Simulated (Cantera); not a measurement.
Reactions in the system B-F-N

Cantera with NASA thermochemical tables; ideal gases at 1 bar, condensed phases pure. Values are per mole of reaction as written; species without (g) are pure solids or liquids, kept so even where they would boil at 1 bar.

3 F2(g) + BN ⇌ NF3(g) + BF3(g)

| T (K) | ΔH° (kJ) | ΔS° (J/K) | ΔG° (kJ) | log10 K |
|---|---|---|---|---|
| 300 | -1016.5 | -108.1 | -984.0 | 171.33 |
| 2148 | -1017.4 | -111.3 | -778.4 | 18.93 |
| 2198 | -1017.3 | -111.2 | -772.8 | 18.37 |
| 2248 | -1017.2 | -111.2 | -767.3 | 17.83 |
| 2298 | -1017.1 | -111.1 | -761.7 | 17.31 |
| 2348 | -1017.0 | -111.1 | -756.2 | 16.82 |
| 2398 | -1016.8 | -111.0 | -750.6 | 16.35 |
| 2448 | -1016.6 | -110.9 | -745.1 | 15.90 |
| 2498 | -1016.5 | -110.9 | -739.5 | 15.46 |
| 2548 | -1016.2 | -110.8 | -734.0 | 15.05 |

3 F(g) + BN ⇌ B + NF3(g)

```
T (K)  ΔH° (kJ)  ΔS° (J/K)  ΔG° (kJ)  log10 K  condensed phases
-----  --------  ---------  --------  -------  ----------------
300      -119.0     -224.6     -51.6     8.99       BN(s), B(s)
2148     -124.3     -237.1     384.9    -9.36       BN(s), B(s)
2198     -124.1     -237.0     396.7    -9.43       BN(s), B(s)
2248     -123.9     -236.9     408.6    -9.49       BN(s), B(s)
2298     -123.6     -236.7     420.4    -9.56       BN(s), B(s)
2348     -123.3     -236.6     432.3    -9.62       BN(s), B(s)
2398      -72.8     -215.1     443.1    -9.65       BN(s), B(l)
2448      -72.4     -215.0     453.8    -9.68       BN(s), B(l)
2498      -72.1     -214.8     464.6    -9.71       BN(s), B(l)
2548      -71.7     -214.7     475.3    -9.74       BN(s), B(l)
```

N(g) + B ⇌ BN

| T (K) | ΔH° (kJ) | ΔS° (J/K) | ΔG° (kJ) | log10 K | condensed phases |
|---|---|---|---|---|---|
| 300 | -723.6 | -144.4 | -680.3 | 118.45 | B(s), BN(s) |
| 2148 | -728.3 | -153.4 | -398.8 | 9.70 | B(s), BN(s) |
| 2198 | -728.4 | -153.4 | -391.2 | 9.30 | B(s), BN(s) |
| 2248 | -728.5 | -153.4 | -383.5 | 8.91 | B(s), BN(s) |
| 2298 | -728.5 | -153.5 | -375.8 | 8.54 | B(s), BN(s) |
| 2348 | -728.6 | -153.5 | -368.2 | 8.19 | B(s), BN(s) |
| 2398 | -779.0 | -174.9 | -359.4 | 7.83 | B(l), BN(s) |
| 2448 | -779.1 | -175.0 | -350.7 | 7.48 | B(l), BN(s) |
| 2498 | -779.3 | -175.1 | -341.9 | 7.15 | B(l), BN(s) |
| 2548 | -779.4 | -175.1 | -333.2 | 6.83 | B(l), BN(s) |

2 BF3(g) + N2(g) ⇌ 2 BN + 6 F(g)

```
T (K)  ΔH° (kJ)  ΔS° (J/K)  ΔG° (kJ)  log10 K
-----  --------  ---------  --------  -------
300      2245.9      282.0    2161.3  -376.30
2148     2304.8      350.7    1551.4   -37.73
2198     2306.0      351.3    1533.8   -36.45
2248     2307.3      351.9    1516.3   -35.23
2298     2308.5      352.4    1498.7   -34.06
2348     2309.8      352.9    1481.0   -32.95
2398     2311.0      353.5    1463.4   -31.88
2448     2312.2      354.0    1445.7   -30.85
2498     2313.3      354.4    1428.0   -29.86
2548     2314.5      354.9    1410.2   -28.91
```
